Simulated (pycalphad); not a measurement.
An equivalent pycalphad script:

```python
from pycalphad import Database, equilibrium, calculate, variables as v
import numpy as np
db = Database('COST507.tdb')
comps = ['AL', 'SI', 'MN', 'VA']
phases = ['AL11MN4', 'AL12MN', 'AL4MN', 'AL6MN', 'AL8MN5_D810', 'ALMNSI_ALPHA', 'ALMNSI_BETA', 'ALMNSI_DELTA', 'BCC_A2', 'CBCC_A12', 'CUB_A13', 'DIAMOND_A4', 'FCC_A1', 'HCP_A3', 'LIQUID', 'MN11SI19', 'MN3SI', 'MN5SI3', 'MN6SI', 'MN9SI2', 'MNSI']
eq = equilibrium(db, comps, phases, {v.X('SI'): 0.0021, v.X('MN'): 0.1354, v.T: np.arange(1850, 499, -25), v.P: 101325, v.N: 1}, output=['HM', 'SM'])
```

Source of the numbers: pycalphad with the COST 507 light-alloy database (1999); pressure 1 atm. The data set is of 1999 and partly superseded. Phase fractions are per mole of atoms. Diffusion is slow at the low end, where real alloys seldom reach equilibrium.

Results at three of the temperatures:

```
T = 1725.00 K, P = 101325 Pa, N = 1 mol of atoms
G = -112187 J/mol, H = 47989 J/mol, S = 92.86 J/(mol K)  (SER reference)
chemical potentials (J/mol): Al -105408, Si -185457, Mn -154235
phase             fraction      x(Al)      x(Si)      x(Mn)
LIQUID              1.0000     0.8625     0.0021     0.1354
```

```
T = 1500.00 K, P = 101325 Pa, N = 1 mol of atoms
G = -91816 J/mol, H = 40353 J/mol, S = 88.11 J/(mol K)  (SER reference)
chemical potentials (J/mol): Al -85325, Si -153580, Mn -132201
phase             fraction      x(Al)      x(Si)      x(Mn)
LIQUID              1.0000     0.8625     0.0021     0.1354
```

```
T = 1050.00 K, P = 101325 Pa, N = 1 mol of atoms
G = -55787 J/mol, H = 13758 J/mol, S = 66.23 J/(mol K)  (SER reference)
chemical potentials (J/mol): Al -46887, Si -76008, Mn -112164
phase             fraction      x(Al)      x(Si)      x(Mn)
AL4MN               0.5906     0.8000       none     0.2000
LIQUID              0.4081     0.9534     0.0050     0.0416
ALMNSI_BETA         0.0013     0.7229     0.0463     0.2308
```

Changes of the phase set, refined by bisection:

```
T (°C)                    phases above                   phases below
-------  -----------------------------  -----------------------------
928.3                           liquid               AL11MN4 + liquid
918.6                 AL11MN4 + liquid                 AL4MN + liquid
780.0                   AL4MN + liquid   AL4MN + ALMNSI_BETA + liquid
704 ± 1   AL4MN + ALMNSI_BETA + liquid   AL6MN + ALMNSI_BETA + liquid
666 ± 2   AL6MN + ALMNSI_BETA + liquid  AL6MN + ALMNSI_ALPHA + liquid
653.9    AL6MN + ALMNSI_ALPHA + liquid     AL6MN + ALMNSI_ALPHA + fcc
541.2       AL6MN + ALMNSI_ALPHA + fcc  AL12MN + AL6MN + ALMNSI_ALPHA
```

Database names, with the compositions (at.%) that they take in these runs: AL11MN4: Al 73 Mn 27; AL4MN: Al 80 Mn 20; ALMNSI_BETA: Al 72 Mn 23 Si 4; AL6MN: Al 86 Mn 14; ALMNSI_ALPHA: Al 75-78 Mn 17 Si 4-8; AL12MN: Al 92 Mn 8. An entry "none" or "no" means that the model of the phase leaves that element out.
